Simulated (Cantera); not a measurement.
Mixture: 7.04 % C2H4, 14.1 % O2, 78.9 % N2, at 4.93 atm, adiabatic and at constant volume. Ignition delay is the time to a rise of 400 K.

Computed with Cantera and GRI-Mech 3.0 (53 species, 325 reactions). GRI-Mech 3.0 was tuned for natural gas; its chemistry of ethylene as a main component is partial and can be far from experiment.

Q: Predict: delay at 1100 K; delay at 1200 K; delay at 1300 K; delay at 1400 K; delay at 1500 K; delay at 1600 K; delay at 1700 K; apparent activation energy between 1500 and 1700 K.

A: 
```json
{
  "delay at 1100 K": "15.3 ms",
  "delay at 1200 K": "0.917 ms",
  "delay at 1300 K": "85.2 µs",
  "delay at 1400 K": "18.8 µs",
  "delay at 1500 K": "8.84 µs",
  "delay at 1600 K": "5.42 µs",
  "delay at 1700 K": "3.75 µs",
  "apparent activation energy between 1500 and 1700 K": "91 kJ/mol"
}
```
